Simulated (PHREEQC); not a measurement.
PHREEQC input (ion-association model, phreeqc.dat):

```
SOLUTION 1
  temp 30
  units mmol/kgw
  pH 7 charge
  F 35
  N(-3) 6
  P 2.4
END
```

Output (species under 1e-08 mol/kgw left out):

```
Initial solution 1.

-----------------------------Solution composition------------------------------

	Elements           Molality       Moles

	F                 3.500e-02   3.500e-02
	N(-3)             6.000e-03   6.000e-03
	P                 2.400e-03   2.400e-03

----------------------------Description of solution----------------------------

                                       pH  =   2.558      Charge balance
                                       pe  =   4.000
    Specific Conductance (µS/cm,  30°C)  = 2000
                        Density (g/cm³)  =   0.99613
                               Volume (L)  =   1.00492
                        Activity of water  =   0.999
                 Ionic strength (mol/kgw)  =   9.021e-03
                       Mass of water (kg)  =   1.000e+00
                 Total alkalinity (eq/kg)  =  -3.140e-02
                       Temperature (°C)  =  30.00
                  Electrical balance (eq)  =   4.376e-13
 Percent error, 100*(Cat-|An|)/(Cat+|An|)  =   0.00
                               Iterations  =   8
                                  Total H  = 1.110726e+02
                                  Total O  = 5.551582e+01

----------------------------Distribution of species----------------------------

                                               Log       Log       Log    mole V
   Species          Molality    Activity  Molality  Activity     Gamma  cm³/mol

   H+              3.021e-03   2.767e-03    -2.520    -2.558    -0.038      0.00
   H2O             5.551e+01   9.992e-01     1.744    -0.000     0.000     18.09
F             3.500e-02
   HF              2.700e-02   2.705e-02    -1.569    -1.568     0.001     12.71
   F-              6.588e-03   5.953e-03    -2.181    -2.225    -0.044     -1.22
   HF2-            7.074e-04   6.404e-04    -3.150    -3.194    -0.043     22.32
N(-3)         6.000e-03
   NH4+            6.000e-03   5.405e-03    -2.222    -2.267    -0.045     18.15
P             2.400e-03
   H2PO4-          1.725e-03   1.566e-03    -2.763    -2.805    -0.042     33.16
   H3PO4           6.752e-04   6.766e-04    -3.171    -3.170     0.001     47.66
   HPO4-2          5.333e-08   3.613e-08    -7.273    -7.442    -0.169      6.78

------------------------------Saturation indices-------------------------------

  Phase               SI** log IAP   log K(303 K,   1 atm)

  H2(g)           -13.18    -16.29   -3.11  H2
  H2O(g)           -1.38     -0.00    1.38  H2O
  NH3(g)          -10.50     -8.80    1.69  NH3
  O2(g)           -55.29    -58.22   -2.93  O2

**For a gas, SI = log10(fugacity). Fugacity = pressure * phi / 1 atm.
  For ideal gases, phi = 1.
```

No solid was allowed to form. Complexes and solids missing from the database can't appear. Rows of some solids may be left out of the saturation table. The pe isn't typed and stays at its default of 4, so the indices of metals, sulfur and redox gases mean little. The printed conductance leaves out ions that have no diffusion coefficient in the database.
